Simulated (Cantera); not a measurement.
Cantera with NASA thermochemical tables; ideal gases at 1 bar, condensed phases pure. Values are per mole of reaction as written; species without (g) are pure solids or liquids, kept so even where they would boil at 1 bar. VO: taken at fixed stoichiometry.

### Question
Between 300 and 2825 K, where is each reaction favourable under standard conditions?
- NO(g) + VO → NO₂(g) + V

### Answer
- NO(g) + VO → NO₂(g) + V: ΔG° is 369 kJ at 300 K and 378 kJ at 2825 K; it stays positive (K < 1). ΔH° is 325 kJ and ΔS° -18 J/K at 2825 K.
